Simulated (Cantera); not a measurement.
Source: NASA polynomial tables (part measured, part estimated), evaluated in Cantera. Values are per mole of reaction as written; species without (g) are pure solids or liquids, kept so even where they would boil at 1 bar.

### Question
Between 300 and 773 K, where is each reaction favourable under standard conditions?
- 3 CaCl₂ + 8 NH₃(g) = 6 NH₄Cl + 2 N(g) + 3 Ca(g)

### Answer
- 3 CaCl₂ + 8 NH₃(g) = 6 NH₄Cl + 2 N(g) + 3 Ca(g): ΔG° is 2501 kJ at 300 K and 2691 kJ at 773 K; it stays positive (K < 1). ΔH° is 2436 kJ and ΔS° -329 J/K at 773 K.
